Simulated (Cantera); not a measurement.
Cantera run:

```python
import numpy as np
import cantera as ct

gas_names = """
    Br Br2 H HBr H2 Si SiBr SiBr2 SiBr3 SiBr4 SiH SiHBr3 SiH2 SiH2Br2 SiH3 SiH3Br SiH4 Si2 Si3
""".split()
cond_names = """
    Br2(cr) Br2(L) Si(cr) Si(L)
""".split()


def load(file, names, dense=False):
    # The tables refer to 1 bar. Condensed volumes are neglected.
    table = {s.name: s for s in ct.Species.list_from_file(file)}
    out = []
    for n in names:
        d = dict(table[n].input_data)
        d["thermo"] = dict(d["thermo"], **{"reference-pressure": 1e5})
        if dense:
            d["equation-of-state"] = {"model": "constant-volume", "density": "1e6 g/cm^3"}
        out.append(ct.Species.from_dict(d))
    return out


gas = ct.Solution(thermo="ideal-gas", species=load("nasa_gas.yaml", gas_names))
cond = {s.name: ct.Solution(thermo="fixed-stoichiometry", species=[s], name=s.name)
        for s in load("nasa_condensed.yaml", cond_names, dense=True)}
atoms = {
    'Si': {'Si': 1},
    'HBr': {'H': 1, 'Br': 1},
}
top_T = {}  # K; cautious upper limits of use, not melting points


def equilibrate(T, P, feed):
    n = {}
    for name, mol in feed.items():
        for a, k in atoms[name].items():
            n[a] = n.get(a, 0.0) + k * mol
    gas.TPX = T, P, n
    mass = sum(n.values()) * gas.mean_molecular_weight
    gas.equilibrate("TP")
    valid = [c for c in cond.values() if c.min_temp <= T <= top_T.get(c.name, c.max_temp)]
    mix = ct.Mixture([(gas, mass / gas.mean_molecular_weight)] + [(c, 0.0) for c in valid])
    mix.T, mix.P = T, P
    mix.equilibrate("TP", solver="vcs", rtol=1e-11, max_steps=5000)
    return mix


results = []
feed = {'Si': 1, 'HBr': 9}  # mol
P = 6000  # Pa
for T in [450, 600, 750, 900, 1050, 1200, 1350, 1500, 1650]:
    mix = equilibrate(T, P, feed)
    results.append((T, P, feed, dict(zip(mix.species_names, mix.species_moles))))

top = {s: max(r[3][s] / sum(r[3][g] for g in gas_names) for r in results) for s in gas_names}
cols = sorted((s for s in top if top[s] > 1e-06), key=lambda s: -top[s])[:9]
seen = [c for c in cond_names if any(r[3].get(c, 0) > 1e-12 for r in results)]
print("log10 of partial pressures in bar; condensed amounts in mol")
print(f"{'T/K':>10s}" + "".join(f"{s[:9]:>10s}" for s in cols + seen))
for T, P, feed, n in results:
    ng = sum(n[g] for g in gas_names)
    print(f"{T:10.4g}" + "".join(f"{np.log10(max(n[s] / ng * P / 1e5, 1e-99)):10.3f}" for s in cols)
          + "".join(f"{n.get(c, 0):10.4g}" for c in seen))
```

Result:

```
log10 of partial pressures in bar; condensed amounts in mol
       T/K       HBr        H2     SiBr4     SiBr2        Br     SiBr3    SiHBr3       Br2         H
       450    -1.426    -1.824    -2.125   -24.793   -15.528   -16.702    -9.499   -14.158   -23.613
       600    -1.426    -1.824    -2.125   -16.474   -11.186   -11.611    -7.380   -11.099   -17.247
       750    -1.426    -1.824    -2.125   -11.529    -8.566    -8.580    -6.134    -9.246   -13.412
       900    -1.426    -1.824    -2.125    -8.261    -6.810    -6.575    -5.317    -8.000   -10.844
      1050    -1.426    -1.825    -2.127    -5.949    -5.550    -5.153    -4.742    -7.104    -9.003
      1200    -1.424    -1.829    -2.136    -4.243    -4.598    -4.106    -4.327    -6.423    -7.619
      1350    -1.411    -1.865    -2.221    -3.061    -3.825    -3.403    -4.129    -5.834    -6.555
      1500    -1.381    -1.972    -2.531    -2.483    -3.147    -3.145    -4.311    -5.245    -5.741
      1650    -1.377    -2.048    -3.104    -2.279    -2.617    -3.228    -4.746    -4.817    -5.066
```

Equilibrium computed with Cantera from the NASA thermochemical tables; the gas is ideal and each condensed phase is pure. The tables' values for SiBr3, SiBr are old estimates; treat these amounts as uncertain.
